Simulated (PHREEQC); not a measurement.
A made-up water analysis in mg/kgw, 35 °C, pH 7.38, pe 8.4: Na 83; K 47.2; Ca 61; Mg 12.8; Cl 227; S(6) as SO4 49.1; Alkalinity as HCO3 85.4; Cd 0.187; Ni 1.62; Ba 0.639; Cu(2) 0.309.

Valence states are taken as typed.

Computed with PHREEQC (ion-association model, wateq4f.dat).

**Question.** The ionic strength comes out as 0.0110 mol/kgw. What activity coefficients do Mg+2, Ca+2, CaHCO3+, Ba+2, Cd+2 get?

**Answer.** Mg+2 0.66, Ca+2 0.65, CaHCO3+ 0.90, Ba+2 0.65, Cd+2 0.65.

No solid was allowed to form. Saturation is exceeded, for instance for Barite, Malachite; the values hold only as long as no solid forms. Complexes and solids missing from the database can't appear. In wateq4f.dat the enthalpy of Ni(OH)2 has the wrong sign, so its saturation index can't be trusted away from 25 °C. The database's constant for dissolved Cu(OH)2 is higher than later reviews accept. The database's nickel carbonate constants are estimates that later reviews lower a good deal.
